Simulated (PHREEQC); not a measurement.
PHREEQC input (ion-association model, phreeqc.dat):

```
SOLUTION 1
  temp 50
  units mol/kgw
  pH 7 charge
  C(4) 0.0022
  K 0.1622
END
```

Output:

```
Initial solution 1.

-----------------------------Solution composition------------------------------

	Elements           Molality       Moles

	C(4)              2.200e-03   2.200e-03
	K                 1.622e-01   1.622e-01

----------------------------Description of solution----------------------------

                                       pH  =  12.315      Charge balance
                                       pe  =   4.000
    Specific Conductance (µS/cm,  50°C)  = 56184
                        Density (g/cm³)  =   0.99599
                               Volume (L)  =   1.01322
                        Activity of water  =   0.995
                 Ionic strength (mol/kgw)  =   1.644e-01
                       Mass of water (kg)  =   1.000e+00
                 Total alkalinity (eq/kg)  =   1.622e-01
                       Total CO2 (mol/kg)  =   2.200e-03
                       Temperature (°C)  =  50.00
                  Electrical balance (eq)  =  -3.890e-13
 Percent error, 100*(Cat-|An|)/(Cat+|An|)  =  -0.00
                               Iterations  =  10
                                  Total H  = 1.111702e+02
                                  Total O  = 5.567062e+01

----------------------------Distribution of species----------------------------

                                               Log       Log       Log    mole V
   Species          Molality    Activity  Molality  Activity     Gamma  cm³/mol

   OH-             1.578e-01   1.124e-01    -0.802    -0.949    -0.147     -3.17
   H+              6.066e-13   4.842e-13   -12.217   -12.315    -0.098      0.00
   H2O             5.551e+01   9.945e-01     1.744    -0.002     0.000     18.23
C(4)          2.200e-03
   CO3-2           2.193e-03   6.910e-04    -2.659    -3.161    -0.502     -3.64
   HCO3-           6.672e-06   4.999e-06    -5.176    -5.301    -0.125     26.45
   CO2             4.525e-12   4.700e-12   -11.344   -11.328     0.016     35.66
   (CO2)2          7.984e-25   8.292e-25   -24.098   -24.081     0.016     71.32
H(0)          2.540e-36
   H2              1.270e-36   1.319e-36   -35.896   -35.880     0.016     28.59
K             1.622e-01
   K+              1.622e-01   1.162e-01    -0.790    -0.935    -0.145      9.92
O(0)          1.268e-13
   O2              6.342e-14   6.586e-14   -13.198   -13.181     0.016     31.92

------------------------------Saturation indices-------------------------------

  Phase               SI** log IAP   log K(323 K,   1 atm)

  CO2(g)           -9.62    -11.33   -1.71  CO2
  H2(g)           -32.74    -35.88   -3.14  H2
  H2O(g)           -0.92     -0.00    0.92  H2O
  O2(g)           -10.15    -13.18   -3.03  O2

**For a gas, SI = log10(fugacity). Fugacity = pressure * phi / 1 atm.
  For ideal gases, phi = 1.
```

No solid was allowed to form. At this temperature some constants are extrapolated from 25 °C, and those without enthalpy data are left unchanged. Rows of some solids may be left out of the saturation table. The pe isn't typed and stays at its default of 4, so the indices of metals, sulfur and redox gases mean little. Solids whose constants lack an enthalpy keep their 25 °C log K in the table.
